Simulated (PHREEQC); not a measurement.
0.014 mol of Pyrite (FeS2) reacts with 1 kg of water holding 0.029 mol/kgw Na2CO3 and 0.046 mol/kgw Na2SO4 at 25 °C by the database's rate law, with log area 1.8 (m² per mol), exponents 0.67, 0.5 (O2) and -0.11 (H+). O2 is buffered at 0.21 atm. CO2 from the air is kept out. Solids allowed: Hematite. Others were left out.

Computed with PHREEQC (ion-association model, phreeqc.dat).

```
time (s)     pH  dissolved Fe (mol/kgw)  dissolved S (mol/kgw)  Hematite (mol)
--------  -----  ----------------------  ---------------------  --------------
20000     10.99                3.23e-13                 0.0461         1.44e-5
31700     10.98                     [?]                 0.0461         2.28e-5
50200     10.96                3.04e-13                 0.0461         3.61e-5
79600     10.94                2.86e-13                 0.0462         5.70e-5
126000    10.90                     [?]                 0.0464         8.96e-5
200000    10.83                2.26e-13                 0.0466        0.000141
317000    10.74                1.84e-13                 0.0469        0.000219
502000    10.61                1.38e-13                 0.0474        0.000339
796000    10.45                     [?]                 0.0481             [?]
1260000     [?]                6.20e-14                 0.0491        0.000787
2000000   10.03                3.78e-14                 0.0507         0.00118
3170000     [?]                2.14e-14                 0.0529         0.00172
5020000    9.39                1.07e-14                 0.0558         0.00246
7960000    8.63                       0                 0.0595         0.00336
1.26e7     6.92                       0                 0.0628         0.00419
2.00e7     6.38                1.43e-14                 0.0662         0.00504
```

Problem. Some entries are withheld; supply them.

Solution. 
- 31700, dissolved Fe (mol/kgw): 3.15e-13
- 126000, dissolved Fe (mol/kgw): 2.61e-13
- 796000, dissolved Fe (mol/kgw): 9.55e-14
- 796000, Hematite (mol): 0.000520
- 1260000, pH: 10.26
- 3170000, pH: 9.76
